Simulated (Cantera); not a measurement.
Feed: 1 mol CHF3, 0.1 mol HCl, at 1998.15 K and 1.33 mbar.

These are equilibrium values from Cantera (NASA tables, ideal gas, pure condensed phases), not measurements of a reactor. Candidate condensed phases: C, C6H6, C7H8, C8H18; 118 gas species. Gases not in the tables: C2F6 and larger saturated fluorocarbons. Equilibrium is a limit: real reactors are often held back by kinetics, nucleation or transport.

Base state: HF 0.567, CF4 0.157, CF2 0.119, F 0.100, Cl 0.0514, CF3 0.00375, CF 0.000461, HCl 0.000159 (mole fractions); condensed: C(graphite).

Task: What changes in the equilibrium state with this change: temperature from 1998.15 K to 1323.15 K?

Result: 
| species | before | after |
|---|---|---|
| HF | 0.567 | 0.650 |
| CF4 | 0.157 | 0.294 |
| Cl | 0.0514 | 0.0293 |
| CF2 | 0.119 | 3.16e-5 |
| F | 0.100 | 7.01e-6 |
| HCl | 0.000159 | 0.0210 |
| CF | 0.000461 | <1e-9 |
| Cl2 | 6.56e-6 | 0.00495 |
| C(graphite), mol | 0.455 | 0.516 |

Task: What changes in the equilibrium state with this change: HCl from 0.1 to 0.074 mol?

Result: 
| species | before | after |
|---|---|---|
| HF | 0.567 | 0.568 |
| CF4 | 0.157 | 0.165 |
| CF2 | 0.119 | 0.122 |
| Cl | 0.0514 | 0.0390 |
| F | 0.100 | 0.101 |
| HCl | 0.000159 | 0.000120 |
| ClF | 2.34e-5 | 1.79e-5 |
| C(graphite), mol | 0.455 | 0.448 |
